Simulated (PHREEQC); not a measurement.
PHREEQC input (ion-association model, wateq4f.dat):

```
SOLUTION 1
  temp 80
  units mmol/kgw
  pH 7 charge
  F 9.06
  Si 0.31
  B 0.2
  N(5) 5.5
END
```

Output (species under 1e-10 mol/kgw left out):

```
Initial solution 1.

-----------------------------Solution composition------------------------------

	Elements           Molality       Moles

	B                 2.000e-04   2.000e-04
	F                 9.060e-03   9.060e-03
	N(5)              5.500e-03   5.500e-03
	Si                3.100e-04   3.100e-04

----------------------------Description of solution----------------------------

                                       pH  =   2.260      Charge balance
                                       pe  =   4.000
                        Activity of water  =   1.000
                 Ionic strength (mol/kgw)  =   5.983e-03
                       Mass of water (kg)  =   1.000e+00
                 Total alkalinity (eq/kg)  =  -1.456e-02
                       Temperature (°C)  =  80.00
                  Electrical balance (eq)  =  -2.573e-17
 Percent error, 100*(Cat-|An|)/(Cat+|An|)  =  -0.00
                               Iterations  =  15
                                  Total H  = 1.110284e+02
                                  Total O  = 5.552436e+01

----------------------------Distribution of species----------------------------

                                               Log       Log       Log    mole V
   Species          Molality    Activity  Molality  Activity     Gamma  cm³/mol

   H+              5.970e-03   5.498e-03    -2.224    -2.260    -0.036      0.00
   H2O             5.551e+01   9.996e-01     1.744    -0.000     0.000     18.54
B             2.000e-04
   H3BO3           1.448e-04   1.450e-04    -3.839    -3.839     0.001     (0)
   BF4-            4.256e-05   3.869e-05    -4.371    -4.412    -0.041     (0)
   BF2(OH)2-       6.696e-06   6.086e-06    -5.174    -5.216    -0.041     (0)
   BF3OH-          5.905e-06   5.367e-06    -5.229    -5.270    -0.041     (0)
   BF(OH)3-        3.532e-08   3.210e-08    -7.452    -7.493    -0.041     (0)
F             9.060e-03
   HF              8.336e-03   8.348e-03    -2.079    -2.078     0.001     (0)
   F-              3.753e-04   3.419e-04    -3.426    -3.466    -0.040     (0)
   BF4-            4.256e-05   3.869e-05    -4.371    -4.412    -0.041     (0)
   H2F2            2.069e-05   2.072e-05    -4.684    -4.684     0.001     (0)
   HF2-            1.343e-05   1.223e-05    -4.872    -4.912    -0.040     (0)
   SiF6-2          1.314e-05   9.166e-06    -4.882    -5.038    -0.156     (0)
   BF2(OH)2-       6.696e-06   6.086e-06    -5.174    -5.216    -0.041     (0)
   BF3OH-          5.905e-06   5.367e-06    -5.229    -5.270    -0.041     (0)
   BF(OH)3-        3.532e-08   3.210e-08    -7.452    -7.493    -0.041     (0)
N(5)          5.500e-03
   NO3-            5.500e-03   5.005e-03    -2.260    -2.301    -0.041     (0)
Si            3.100e-04
   H4SiO4          2.969e-04   2.973e-04    -3.527    -3.527     0.001     (0)
   SiF6-2          1.314e-05   9.166e-06    -4.882    -5.038    -0.156     (0)

------------------------------Saturation indices-------------------------------

  Phase               SI** log IAP   log K(353 K,   1 atm)

  Chalcedony       -0.51     -3.53   -3.01  SiO2
  Cristobalite     -0.57     -3.53   -2.96  SiO2
  H2(g)           -12.52    -15.87   -3.35  H2
  H2O(g)           -0.31     -0.00    0.31  H2O
  O2(g)           -42.55    -45.65   -3.11  O2
  Quartz           -0.23     -3.53   -3.30  SiO2
  Silicagel        -1.02     -3.53   -2.51  SiO2
  SiO2(a)          -1.20     -3.53   -2.33  SiO2

**For a gas, SI = log10(fugacity). Fugacity = pressure * phi / 1 atm.
  For ideal gases, phi = 1.
```

This is a speciation only: nothing precipitates in the calculation. Constants without temperature data keep their 25 °C values here. SiF6-2 is the database's only silicon fluoride. Real BF4- forms and hydrolyses slowly; the run takes it at equilibrium. Rows of some solids may be left out of the saturation table. The pe isn't typed and stays at its default of 4, so the indices of metals, sulfur and redox gases mean little. Solids whose constants lack an enthalpy keep their 25 °C log K in the table.
